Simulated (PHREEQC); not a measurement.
Part of a PHREEQC output (ion-association model, phreeqc.dat) (species under 1e-09 mol/kgw left out):

```
Initial solution 1.

-----------------------------Solution composition------------------------------

	Elements           Molality       Moles

	Cl                5.600e-01   5.600e-01
	Cu(2)             1.900e-01   1.900e-01
	N(5)              1.900e-04   1.900e-04
	Na                1.800e-01   1.800e-01

----------------------------Description of solution----------------------------

                                       pH  =   3.808      Charge balance
                                       pe  =   4.000
    Specific Conductance (µS/cm,  25°C)  = 39874
                        Density (g/cm³)  =   1.02680
                               Volume (L)  =   1.00903
                        Activity of water  =   0.985
                 Ionic strength (mol/kgw)  =   6.481e-01
                       Mass of water (kg)  =   1.000e+00
                 Total alkalinity (eq/kg)  =  -1.900e-04
                       Temperature (°C)  =  25.00
                  Electrical balance (eq)  =   9.562e-11
 Percent error, 100*(Cat-|An|)/(Cat+|An|)  =   0.00
                               Iterations  =   8
                                  Total H  = 1.110127e+02
                                  Total O  = 5.550680e+01

----------------------------Distribution of species----------------------------

                                               Log       Log       Log    mole V
   Species          Molality    Activity  Molality  Activity     Gamma  cm³/mol

   H+              2.056e-04   1.554e-04    -3.687    -3.808    -0.121      0.00
   H2O             5.551e+01   9.851e-01     1.744    -0.007     0.000     18.07
Cl            5.600e-01
   Cl-             5.069e-01   3.209e-01    -0.295    -0.494    -0.198     18.78
   CuCl+           4.471e-02   2.824e-02    -1.350    -1.549    -0.200      1.85
   CuCl2           4.193e-03   4.868e-03    -2.377    -2.313     0.065     31.02
   CuCl3-          8.776e-06   5.543e-06    -5.057    -5.256    -0.200     (0)
   CuCl4-2         4.544e-08   8.916e-09    -7.343    -8.050    -0.707     (0)
Cu(2)         1.900e-01
   Cu+2            1.411e-01   3.270e-02    -0.851    -1.486    -0.635    -25.33
   CuCl+           4.471e-02   2.824e-02    -1.350    -1.549    -0.200      1.85
   CuCl2           4.193e-03   4.868e-03    -2.377    -2.313     0.065     31.02
   CuCl3-          8.776e-06   5.543e-06    -5.057    -5.256    -0.200     (0)
   Cu2(OH)2+2      6.126e-06   1.879e-06    -5.213    -5.726    -0.513     (0)
   CuOH+           3.281e-06   2.072e-06    -5.484    -5.684    -0.200     (0)
   CuCl4-2         4.544e-08   8.916e-09    -7.343    -8.050    -0.707     (0)
   Cu(OH)2         2.364e-08   2.744e-08    -7.626    -7.562     0.065     (0)
N(5)          1.900e-04
   NO3-            1.900e-04   1.121e-04    -3.721    -3.950    -0.229     30.28
Na            1.800e-01
   Na+             1.800e-01   1.291e-01    -0.745    -0.889    -0.144     -0.52

------------------------------Saturation indices-------------------------------

  Phase               SI** log IAP   log K(298 K,   1 atm)

  H2(g)           -15.67    -18.77   -3.10  H2
  H2O(g)           -1.51     -0.01    1.50  H2O
  Halite           -2.95     -1.38    1.57  NaCl
  O2(g)           -51.97    -54.86   -2.89  O2

**For a gas, SI = log10(fugacity). Fugacity = pressure * phi / 1 atm.
  For ideal gases, phi = 1.
```

**Question.** What share of the Cl does its main species hold, and what mean charge does dissolved Cl carry?

**Answer.** Cl- holds 91 % of the Cl; over all its species the charge per Cl is -0.83.

No solid was allowed to form. Rows of some solids may be left out of the saturation table. The pe isn't typed and stays at its default of 4, so the indices of metals, sulfur and redox gases mean little. The printed conductance leaves out ions that have no diffusion coefficient in the database.
